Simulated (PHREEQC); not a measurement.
**Ultrapure water in contact with air or piping: an equilibrium model**

Synthetic water in mg/L, 25 °C, pH 5.61, pe 2:

```tsv
constituent	mg/L
Na	0.0208
K	0.000205
Ca	0.00938
Mg	0.000493
Cl	0.017
S(6) as SO4	0.00437
Alkalinity as HCO3	0.0528
Zn	0.000146
Sr	5.51e-05
Si as SiO2	0.000267
```

Valence states are taken as typed.

The numbers come from PHREEQC with the ion-association model, phreeqc.dat.

Task: Give the saturation index SI = log(IAP/K) of SiO2(a) (SiO2), Quartz (SiO2), Chalcedony (SiO2), before anything precipitates. Which could form?

Result: SiO2(a) -5.64; Quartz -4.37; Chalcedony -4.80. All of them are undersaturated.
